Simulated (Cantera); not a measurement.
# Equilibrium for metals in furnace atmospheres: Al + O2 + H2

Feed: 1 mol Al, a varied amount of O2, 150 mol H2, equilibrated at 0.133 bar.

These are equilibrium values from Cantera (NASA tables, ideal gas, pure condensed phases), not measurements of a reactor. Candidate condensed phases: Al, Al2O3, H2O; 19 gas species. Mutual solubility and eutectic melting of coexisting phases are not modelled. Rates play no part.

Question: Map the stable condensed phases over T = 550, 625, 700, 775, 850, 925, 1000, 1075, 1150, 1225, 1300, 1375 °C and n(O2) in mol = 0.057, 0.15, 0.24, 0.33, 0.42, 0.51, 0.6, 0.69, 0.78.

Answer: 
```
T in °C \ n(O2) in mol
         0.057  0.15  0.24  0.33  0.42  0.51   0.6  0.69  0.78
   1375      A     B     B     B     B     C     C     C     C
   1300      B     B     B     B     B     B     B     C     C
   1225      B     B     B     B     B     B     B     B     C
   1150      B     B     B     B     B     B     B     B     C
   1075      B     B     B     B     B     B     B     B     C
   1000      B     B     B     B     B     B     B     B     C
    925      B     B     B     B     B     B     B     B     C
    850      B     B     B     B     B     B     B     B     C
    775      B     B     B     B     B     B     B     B     C
    700      B     B     B     B     B     B     B     B     C
    625      B     B     B     B     B     B     B     B     C
    550      B     B     B     B     B     B     B     B     C
```
A: Al; B: Al + Al2O3; C: Al2O3.
